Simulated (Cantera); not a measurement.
Input: 1 mol Ti(NMe2)4, 0.17 mol CH4, equilibrated at 1302 °C and 2.48 Torr.

Cantera equilibrium calculation (NASA polynomials, part measured and part estimated; ideal gas, pure solids and liquids). Candidate condensed phases: C, C6H6, C7H8, C8H18, Ti, TiC, TiN; 93 gas species. The feed counts by its element totals alone. TiC: taken at fixed stoichiometry. Rates play no part.

Base state: H2 0.860, N2 0.139, H 0.000671, HCN 0.000605, C2H2 (acetylene) 1.81e-5, HNC 1.29e-5 (mole fractions); condensed: C(graphite) + TiC(s).

What changes in the equilibrium state with this change: temperature from 1302 °C to 1527 °C?


| species | before | after |
|---|---|---|
| H2 | 0.860 | 0.854 |
| N2 | 0.139 | 0.138 |
| H | 0.000671 | 0.00576 |
| HCN | 0.000605 | 0.00211 |
| C2H2 (acetylene) | 1.81e-5 | 0.000150 |
| HNC | 1.29e-5 | 8.00e-5 |
| C(graphite), mol | 7.16 | 7.13 |
| TiC(s), mol | 1.00 | 1.00 |

What changes in the equilibrium state with this change: temperature from 1302 °C to 1925 °C?


```
species             before    after
----------------  --------  -------
H2                   0.860    0.774
N2                   0.139    0.128
H                 0.000671   0.0853
CN                 3.13e-9  3.69e-5
C2H2 (acetylene)   1.81e-5  0.00196
C(graphite), mol      7.16     6.96
TiC(s), mol           1.00    1.000
```
